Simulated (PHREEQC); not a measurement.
PHREEQC input (ion-association model, wateq4f.dat):

```
SOLUTION 1
  temp 25
  units mmol/kgw
  pH 7 charge
  S(6) 0.041
  K 0.082
  C(4) 1 CO2(g) -1
END
```

Output (species under 1e-08 mol/kgw left out):

```
Initial solution 1.

-----------------------------Solution composition------------------------------

	Elements           Molality       Moles

	C(4)              3.444e-03   3.444e-03  Equilibrium with CO2(g)
	K                 8.200e-05   8.200e-05
	S(6)              4.100e-05   4.100e-05

----------------------------Description of solution----------------------------

                                       pH  =   4.411      Charge balance
                                       pe  =   4.000
                        Activity of water  =   1.000
                 Ionic strength (mol/kgw)  =   1.622e-04
                       Mass of water (kg)  =   1.000e+00
                 Total alkalinity (eq/kg)  =  -1.645e-14
                       Total CO2 (mol/kg)  =   3.444e-03
                       Temperature (°C)  =  25.00
                  Electrical balance (eq)  =   1.712e-14
 Percent error, 100*(Cat-|An|)/(Cat+|An|)  =   0.00
                               Iterations  =   6
                                  Total H  = 1.110125e+02
                                  Total O  = 5.551331e+01

----------------------------Distribution of species----------------------------

                                               Log       Log       Log    mole V
   Species          Molality    Activity  Molality  Activity     Gamma  cm³/mol

   H+              3.941e-05   3.884e-05    -4.404    -4.411    -0.006      0.00
   H2O             5.551e+01   9.999e-01     1.744    -0.000     0.000     18.07
C(4)          3.444e-03
   CO2             3.404e-03   3.405e-03    -2.468    -2.468     0.000     (0)
   HCO3-           3.955e-05   3.898e-05    -4.403    -4.409    -0.006     (0)
K             8.200e-05
   K+              8.198e-05   8.078e-05    -4.086    -4.093    -0.006     (0)
   KSO4-           2.218e-08   2.186e-08    -7.654    -7.660    -0.006     (0)
S(6)          4.100e-05
   SO4-2           4.083e-05   3.851e-05    -4.389    -4.414    -0.025     (0)
   HSO4-           1.476e-07   1.454e-07    -6.831    -6.837    -0.006     (0)
   KSO4-           2.218e-08   2.186e-08    -7.654    -7.660    -0.006     (0)

------------------------------Saturation indices-------------------------------

  Phase               SI** log IAP   log K(298 K,   1 atm)

  CO2(g)           -1.00     -2.47   -1.47  CO2
  H2(g)           -16.82    -19.97   -3.15  H2
  H2O(g)           -1.51     -0.00    1.51  H2O
  O2(g)           -49.54    -52.44   -2.89  O2

**For a gas, SI = log10(fugacity). Fugacity = pressure * phi / 1 atm.
  For ideal gases, phi = 1.
```

Precipitation was switched off in this run. Rows of some solids may be left out of the saturation table. The pe isn't typed and stays at its default of 4, so the indices of metals, sulfur and redox gases mean little.
